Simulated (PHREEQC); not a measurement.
Part of a PHREEQC output (ion-association model, phreeqc.dat) (species under 1e-09 mol/kgw left out):

```
Initial solution 1.

-----------------------------Solution composition------------------------------

	Elements           Molality       Moles

	Li                5.400e-03   5.400e-03
	Mn(2)             1.400e-01   1.400e-01
	S(6)              2.727e-01   2.727e-01

----------------------------Description of solution----------------------------

                                       pH  =   1.123      Charge balance
                                       pe  =   4.000
    Specific Conductance (µS/cm,  37°C)  = 51853
                        Density (g/cm³)  =   1.01992
                               Volume (L)  =   1.01399
                        Activity of water  =   0.992
                 Ionic strength (mol/kgw)  =   4.180e-01
                       Mass of water (kg)  =   1.000e+00
                 Total alkalinity (eq/kg)  =  -2.600e-01
                       Temperature (°C)  =  37.00
                  Electrical balance (eq)  =   3.314e-12
 Percent error, 100*(Cat-|An|)/(Cat+|An|)  =   0.00
                               Iterations  =  11
                                  Total H  = 1.112724e+02
                                  Total O  = 5.659702e+01

----------------------------Distribution of species----------------------------

                                               Log       Log       Log    mole V
   Species          Molality    Activity  Molality  Activity     Gamma  cm³/mol

   H+              9.832e-02   7.540e-02    -1.007    -1.123    -0.115      0.00
   H2O             5.551e+01   9.921e-01     1.744    -0.003     0.000     18.14
Li            5.400e-03
   Li+             5.118e-03   3.643e-03    -2.291    -2.439    -0.148     -1.09
   LiSO4-          2.816e-04   1.935e-04    -3.550    -3.713    -0.163     (0)
Mn(2)         1.400e-01
   Mn+2            8.596e-02   2.206e-02    -1.066    -1.656    -0.591    -16.72
   MnSO4           5.404e-02   5.950e-02    -1.267    -1.226     0.042     18.02
S(6)          2.727e-01
   HSO4-           1.617e-01   1.173e-01    -0.791    -0.931    -0.139     41.50
   SO4-2           5.671e-02   1.217e-02    -1.246    -1.915    -0.668     18.21
   MnSO4           5.404e-02   5.950e-02    -1.267    -1.226     0.042     18.02
   LiSO4-          2.816e-04   1.935e-04    -3.550    -3.713    -0.163     (0)

------------------------------Saturation indices-------------------------------

  Phase               SI** log IAP   log K(310 K,   1 atm)

  H2(g)           -10.32    -13.45   -3.12  H2
  H2O(g)           -1.21     -0.00    1.21  H2O
  Hausmannite     -46.18     12.00   58.18  Mn3O4
  Manganite       -19.64      5.70   25.34  MnOOH
  O2(g)           -58.81    -61.77   -2.97  O2
  Pyrochroite     -14.62      0.58   15.20  Mn(OH)2
  Pyrolusite      -28.71     10.82   39.53  MnO2:H2O

**For a gas, SI = log10(fugacity). Fugacity = pressure * phi / 1 atm.
  For ideal gases, phi = 1.
```

Question: What share of the Mn does its main species hold, and what mean charge does dissolved Mn carry?

Answer: Mn+2 holds 61 % of the Mn; over all its species the charge per Mn is 1.23.

This is a speciation only: nothing precipitates in the calculation. At this temperature some constants are extrapolated from 25 °C, and those without enthalpy data are left unchanged. Rows of some solids may be left out of the saturation table. The pe isn't typed and stays at its default of 4, so the indices of metals, sulfur and redox gases mean little. Solids whose constants lack an enthalpy keep their 25 °C log K in the table.
